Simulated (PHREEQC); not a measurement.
PHREEQC input (ion-association model, wateq4f.dat):

```
SOLUTION_SPECIES
  PO4-3 + 3H+ = H3PO4  # constants of phreeqc.dat
    -log_k 21.721
    -delta_h -10.1 kJ
SOLUTION 1
  temp 71
  units mmol/kgw
  pH 7 charge
  P 1.8
  S(6) 0.19
END
```

Output (species under 1e-12 mol/kgw left out):

```
Initial solution 1.

-----------------------------Solution composition------------------------------

	Elements           Molality       Moles

	P                 1.800e-03   1.800e-03
	S(6)              1.900e-04   1.900e-04

----------------------------Description of solution----------------------------

                                       pH  =   2.803      Charge balance
                                       pe  =   4.000
                        Activity of water  =   1.000
                 Ionic strength (mol/kgw)  =   1.787e-03
                       Mass of water (kg)  =   1.000e+00
                 Total alkalinity (eq/kg)  =  -2.180e-03
                       Temperature (°C)  =  71.00
                  Electrical balance (eq)  =  -2.631e-13
 Percent error, 100*(Cat-|An|)/(Cat+|An|)  =  -0.00
                               Iterations  =   8
                                  Total H  = 1.110182e+02
                                  Total O  = 5.551418e+01

----------------------------Distribution of species----------------------------

                                               Log       Log       Log    mole V
   Species          Molality    Activity  Molality  Activity     Gamma  cm³/mol

   H+              1.653e-03   1.575e-03    -2.782    -2.803    -0.021      0.00
   OH-             1.081e-10   1.027e-10    -9.966    -9.989    -0.023     (0)
   H2O             5.551e+01   9.999e-01     1.744    -0.000     0.000     18.44
P             1.800e-03
   H2PO4-          1.329e-03   1.263e-03    -2.877    -2.898    -0.022     (0)
   H3PO4           4.710e-04   4.712e-04    -3.327    -3.327     0.000     (0)
   HPO4-2          7.630e-08   6.226e-08    -7.117    -7.206    -0.088     (0)
S(6)          1.900e-04
   SO4-2           1.340e-04   1.093e-04    -3.873    -3.961    -0.088     (0)
   HSO4-           5.601e-05   5.322e-05    -4.252    -4.274    -0.022     (0)

------------------------------Saturation indices-------------------------------

  Phase               SI** log IAP   log K(344 K,   1 atm)

  H2(g)           -13.61    -16.93   -3.32  H2
  H2O(g)           -0.48     -0.00    0.48  H2O
  O2(g)           -42.57    -45.66   -3.09  O2

**For a gas, SI = log10(fugacity). Fugacity = pressure * phi / 1 atm.
  For ideal gases, phi = 1.
```

Precipitation was switched off in this run. H3PO4, which wateq4f.dat lacks, is added to it with the constant of phreeqc.dat. Away from 25 °C the constants follow the database's enthalpies or fits; those with neither stay at their 25 °C values. Rows of some solids may be left out of the saturation table. The pe isn't typed and stays at its default of 4, so the indices of metals, sulfur and redox gases mean little. Solids whose constants lack an enthalpy keep their 25 °C log K in the table.
